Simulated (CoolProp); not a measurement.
The fluid at 413.28 K and 9.01 MPa is throttled through a valve to 5.68 MPa with no heat exchange. The same conditions are run with several fluids, on thermodynamics alone (safety and materials aside).

Model: reference Helmholtz-energy equation of state of each fluid (R1234ze(Z): Akasaka 2019; water: Wagner 2002; tetrahydrofuran: Fiedler 2023; 1,2-dichloroethane: Thol 2015; isohexane: Lemmon 2006), in CoolProp.

```csv
fluid,temperature change (K),final density (kg/m³)
R1234ze(Z),___,___
water,___,928
tetrahydrofuran,___,753
"1,2-dichloroethane",___,___
isohexane,___,___
```

Problem. What belongs in the gaps?

Solution. 
- R1234ze(Z), temperature change (K): -2.4
- R1234ze(Z), final density (kg/m³): 869
- water, temperature change (K): +0.5
- tetrahydrofuran, temperature change (K): +0.6
- 1,2-dichloroethane, temperature change (K): +0.7
- 1,2-dichloroethane, final density (kg/m³): 1070
- isohexane, temperature change (K): +0.4
- isohexane, final density (kg/m³): 542
